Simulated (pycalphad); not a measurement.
Source of the numbers: pycalphad with the COST 507 light-alloy database (1999); pressure 1 atm. The data set is of 1999 and partly superseded. Not assessed as a whole: an extrapolation from subsystems, which can miss ternary compounds. Phase fractions are per mole of atoms.

Give the equilibrium state of Si-76Ti-14.4Mn (at.%) at 800 K.


```
T = 800.00 K, P = 101325 Pa, N = 1 mol of atoms
G = -52675 J/mol, H = -6597 J/mol, S = 57.60 J/(mol K)  (SER reference)
chemical potentials (J/mol): Si -218777, Ti -32435, Mn -48762
phase             fraction      x(Si)      x(Ti)      x(Mn)
SITI3               0.3790     0.2500     0.7500       none
HCP_A3              0.3353     0.0038     0.9929     0.0033
ALPHA_TIMN          0.2858       none     0.5000     0.5000
```

Give the equilibrium state of Si-76Ti-14.4Mn (at.%) at 1200 K.


```
T = 1200.00 K, P = 101325 Pa, N = 1 mol of atoms
G = -79628 J/mol, H = 9953 J/mol, S = 74.65 J/(mol K)  (SER reference)
chemical potentials (J/mol): Si -229784, Ti -61006, Mn -77811
phase             fraction      x(Si)      x(Ti)      x(Mn)
BCC_A2              0.7884     0.0228     0.7945     0.1827
SI3TI5              0.2116     0.3686     0.6314       none
```

Database names, with the compositions (at.%) that they take in these runs: SI3TI5: Ti 63 Si 36; SITI3: Ti 75 Si 25; ALPHA_TIMN: Ti 50 Mn 50. BCC_A2 is bcc; HCP_A3 is hcp. An entry "none" or "no" means that the model of the phase leaves that element out.
